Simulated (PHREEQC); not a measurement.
## Reverse-osmosis reject: an equilibrium model

A made-up water analysis in mg/L, 25 °C, pH 6.61, pe 2.9:

```csv
constituent,mg/L
Na,177
K,0.49
Ca,347
Mg,170
Cl,327
S(6) as SO4,521
Alkalinity as HCO3,1150
Ba,2.75
Fe(2),7.5
```

Valence states are taken as typed.

All values are PHREEQC results (ion-association model, phreeqc.dat), not measurements.

Precipitation was switched off in this run.

Q: Estimate the ionic strength, charge-balance error.

A: ionic strength 0.0499 mol/kgw; charge-balance error 0.6 %.

Q: In which forms is Ca present?

A: Ca+2 81 %, CaSO4 11 %, CaHCO3+ 8.4 % of the Ca.

The solution is supersaturated, for example in Barite, Siderite, so a real one may precipitate; this is no full list.
